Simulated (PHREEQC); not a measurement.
Consider water at 93 °C with 0.066 mol NaH2PO4, 0.002 mol NaOH and 0.0023 mol KCl per kg of water. Closed to the air; pH follows from the charge balance.

All values are PHREEQC results (ion-association model, phreeqc.dat), not measurements.

| quantity | before | after |
|---|---|---|
| pH | 5.24 | 10.56 |
| ionic strength (mol/kgw) | 0.0722 | 0.285 |

Question: Which change was made?
A. NaH2PO4 left out
B. temperature from 93 to 65 °C
C. KCl replaced by KHCO3 at the same molality
D. 0.11 mol/kgw TMAH added
E. NaH2PO4 replaced by NaHCO3 at the same molality

Answer: D, 0.11 mol/kgw TMAH added

Precipitation was switched off in this run. (CH3)4N+ isn't in the database: it is added as a free cation with an ion size of 4 Å. Away from 25 °C the constants follow the database's enthalpies or fits; those with neither stay at their 25 °C values.
